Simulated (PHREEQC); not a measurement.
# Hard or scaling water: an equilibrium model

Make-up at 20 °C: 0.028 mol MgCl2, 5.4e-05 mol Na2CO3 and 3.3e-05 mol H4SiO4 per kg of water. Closed to the air; pH follows from the charge balance.

Equilibrium calculation in PHREEQC: ion-association model, phreeqc.dat.

Give the saturation index SI = log(IAP/K) of Quartz (SiO2), SiO2(a) (SiO2), Chalcedony (SiO2), before anything precipitates. Which could form?

Quartz -0.47; SiO2(a) -1.77; Chalcedony -0.92. All of them are undersaturated. (pH 8.94.)

A positive SI says that a solid can form, not how fast.
